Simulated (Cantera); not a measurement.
A freely propagating, adiabatic, planar premixed flame of CH4 : H2 : O2 : N2 = 1 : 0.45 : 2.62 : 9.84 (molar parts), equivalence ratio 0.85, unburnt at 700 K and 1.00 bar; mixture-averaged transport, grid criteria slope 0.08 and curve 0.16, no radiation.

Computed with Cantera and GRI-Mech 3.0 (53 species, 325 reactions). Burning velocities carry a grid error of a few per cent, more on coarse grids.

Problem. What does this change do: H2 0.45 to 0.34 parts?

Solution. 
```csv
quantity,before,after
laminar burning velocity,207 cm/s,192 cm/s
thermal thickness,0.293 mm,0.302 mm
peak x(HO2),0.000216,0.000217
peak x(CH2O),0.00101,0.00102
peak x(H2O2),1.12e-5,1.17e-5
```

Problem. What does this change do: 0.13 parts CO2 added?

Solution. 
| quantity | before | after |
|---|---|---|
| laminar burning velocity | 207 cm/s | 197 cm/s |
| thermal thickness | 0.293 mm | 0.302 mm |
| peak x(HO2) | 0.000216 | 0.000212 |
| peak x(CH2O) | 0.00101 | 0.000998 |
| peak x(H2O2) | 1.12e-5 | 1.16e-5 |

Problem. What does this change do: inlet temperature 700 to 550 K?

Solution. 
```
quantity                    before     after
------------------------  --------  --------
laminar burning velocity  207 cm/s  123 cm/s
thermal thickness         0.293 mm  0.332 mm
peak x(HO2)               0.000216  0.000197
peak x(CH2O)               0.00101  0.000892
peak x(H2O2)               1.12e-5   1.64e-5
```
